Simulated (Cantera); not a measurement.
Charge: 1 mol CO, 0.051 mol CO2, 5.6 mol N2, equilibrated at 10000 Pa.

Equilibrium computed with Cantera from the NASA thermochemical tables; the gas is ideal and each condensed phase is pure. Candidate condensed phases: C; 24 gas species. Rates play no part. All values below are at 2825 K.

Base state: N2 0.839, CO 0.154, CO2 0.00374, O 0.00245, NO 0.00111, O2 0.000168, N 1.22e-5 (mole fractions); condensed: gas only.

### Question
What changes in the equilibrium state with this change: CO replaced by CH4?

### Answer
```tsv
species	before	after
N2	0.839	0.656
H2	0	0.156
H	0	0.111
CO	0.154	0.0125
HCN	0	0.0464
HNC	0	0.00756
C2H2 (acetylene)	0	0.00565
CO2	0.00374	<1e-9
O	0.00245	<1e-9
NO	0.00111	<1e-9
C(graphite), mol	0	0.363
```
Further candidate phases: C6H6, C7H8, C8H18, H2O.
